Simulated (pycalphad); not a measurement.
Al-Ta solution, phase LIQUID, at 2427 °C; mixing quantities and activities refer to the pure elements in the same phase at that temperature, stable or not. Over part of the range this solution is metastable.

CALPHAD calculation (pycalphad, COST 507 light-alloy database (1999)), 1 atm. These are 1990s assessments: newer ones move some temperatures and phases.

```
x(Ta)  ΔH mix (kJ/mol)  ΔG mix (kJ/mol)  excess S (J/mol/K)    a(Al)   a(Ta)
-----  ---------------  ---------------  ------------------  -------  ------
0.02             -1.70            -2.31               -0.59    0.981  0.0147
0.05             -4.22            -4.83               -1.43    0.957  0.0315
0.1              -8.31            -8.32               -2.70    0.920  0.0523
0.2                [?]              [?]               -4.80      [?]     [?]
0.3             -21.60           -18.31               -6.30    0.716   0.144
0.4             -25.47           -21.14               -7.20    0.560   0.227
0.5             -27.00           -22.31               -7.50    0.396   0.346
0.6             -26.04           -21.71               -7.20    0.255   0.497
0.7                [?]              [?]               -6.30      [?]     [?]
0.8             -16.88           -15.15               -4.80   0.0845   0.798
0.9              -9.17            -9.18               -2.70   0.0403   0.907
0.95             -4.73            -5.34               -1.43   0.0214   0.953
0.98             -1.92            -2.54               -0.59  0.00920   0.981
```

**Question.** Fill in the missing entries.

**Answer.** 
- 0.2, ΔH mix (kJ/mol): -15.72
- 0.2, ΔG mix (kJ/mol): -14.00
- 0.2, a(Al): 0.836
- 0.2, a(Ta): 0.0904
- 0.7, ΔH mix (kJ/mol): -22.61
- 0.7, ΔG mix (kJ/mol): -19.32
- 0.7, a(Al): 0.152
- 0.7, a(Ta): 0.656
